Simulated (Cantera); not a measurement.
Standard-state values (1 bar) from the NASA 1993 polynomials, evaluated with Cantera. Values are per mole of reaction as written; species without (g) are pure solids or liquids, kept so even where they would boil at 1 bar.

2 CH₃Cl(g) + 6 FeCl₃ = 2 CCl₄(g) + 6 FeCl₂(g) + 3 H₂(g)

| T (K) | ΔH° (kJ) | ΔS° (J/K) | ΔG° (kJ) | log10 K | condensed phases |
|---|---|---|---|---|---|
| 350 | 1519.1 | 1474.1 | 1003.2 | -149.71 | FeCl₃(s) |
| 425 | [?] | [?] | [?] | [?] | FeCl₃(s) |
| 500 | 1499.7 | 1429.0 | 785.2 | -82.02 | FeCl₃(s) |
| 575 | [?] | [?] | [?] | [?] | FeCl₃(s) |
| 650 | [?] | [?] | [?] | [?] | FeCl₃(l) |
| 725 | 1185.2 | 889.9 | 540.1 | -38.91 | FeCl₃(l) |
| 800 | 1164.3 | 862.4 | 474.4 | -30.97 | FeCl₃(l) |
| 875 | [?] | [?] | [?] | [?] | FeCl₃(l) |
| 950 | 1121.7 | 813.7 | 348.8 | -19.18 | FeCl₃(l) |
| 1025 | 1100.2 | 791.9 | 288.6 | -14.70 | FeCl₃(l) |
| 1100 | 1078.7 | 771.6 | 229.9 | -10.92 | FeCl₃(l) |

Question: What belongs in the gaps?

Answer: 
- 425, ΔH° (kJ): 1511.4
- 425, ΔS° (J/K): 1454.4
- 425, ΔG° (kJ): 893.3
- 425, log10 K: -109.79
- 575, ΔH° (kJ): 1484.8
- 575, ΔS° (J/K): 1401.2
- 575, ΔG° (kJ): 679.0
- 575, log10 K: -61.68
- 650, ΔH° (kJ): 1205.9
- 650, ΔS° (J/K): 920.0
- 650, ΔG° (kJ): 607.9
- 650, log10 K: -48.85
- 875, ΔH° (kJ): 1143.1
- 875, ΔS° (J/K): 837.1
- 875, ΔG° (kJ): 410.6
- 875, log10 K: -24.51
